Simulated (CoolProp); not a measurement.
The fluid at 293.15 K and 1.61 MPa is compressed adiabatically to 7.91 MPa with isentropic efficiency 0.75. The same conditions are run with several fluids, on thermodynamics alone (safety and materials aside).

Computed with CoolProp (reference Helmholtz-energy equation of state of each fluid (nitrogen: Span 2000; ethylene: Smukala 2000; nitrous oxide: Lemmon 2006; CHF3 (R23): Penoncello 2003; oxygen: Schmidt 1985)).

**Question.** Rank nitrogen, ethylene, nitrous oxide, CHF3 (R23), oxygen by work (kJ/kg), highest first.

**Answer.** nitrogen (237), oxygen (204), ethylene (189), nitrous oxide (125), CHF3 (R23) (69.9)

```csv
fluid,final temperature (K),final density (kg/m³)
nitrogen,518.2,49.7
ethylene,424.5,72.0
nitrous oxide,445.9,105
CHF3 (R23),407.8,200
oxygen,510.6,58.6
```

Above 300 K oxygen's equation is extrapolated.
